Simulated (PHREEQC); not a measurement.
0.02 g of hydrous ferric oxide (600 m²/g; 0.2 weak and 0.005 strong sites per Fe, Dzombak-Morel constants, diffuse double layer) in 1 kg of water with 0.3 mol/kgw of an inert sodium salt and 0.00088 mmol/kgw Na2SO4, at 25 °C; the pH is set by adding NaOH or the inert anion's acid. O2 is buffered at 0.21 atm. CO2 from the air is kept out. No solid was allowed to form.

Base run: PHREEQC, ion-association model, wateq4f.dat. Each further column changes one thing. The table gives surface charge σ (C/m²).

```csv
pH,base,background salt from 0.3 to 0.03 mol/kgw,oxide from 0.02 to 0.1 g/kgw,8.1e-06 mol/kgw CdCl2 added
3,0.364,0.337,0.366,0.364
4,0.345,?,0.347,0.345
4.5,0.316,0.205,0.317,0.316
5.5,0.210,0.108,0.210,0.210
6,0.154,0.073,0.154,0.154
7,0.066,0.028,0.066,?
8,0.006,0.002,0.006,0.015
8.5,-0.021,?,-0.021,-0.004
9.5,-0.087,-0.038,-0.087,-0.058
10,-0.132,-0.062,-0.132,-0.093
11,-0.244,-0.137,-0.244,?
```

### Question
Complete the blanks.

### Answer

- 4, background salt from 0.3 to 0.03 mol/kgw: 0.261
- 7, 8.1e-06 mol/kgw CdCl2 added: 0.069
- 8.5, background salt from 0.3 to 0.03 mol/kgw: -0.008
- 11, 8.1e-06 mol/kgw CdCl2 added: -0.175

The oxide is taken as insoluble; below pH 4 it would dissolve.
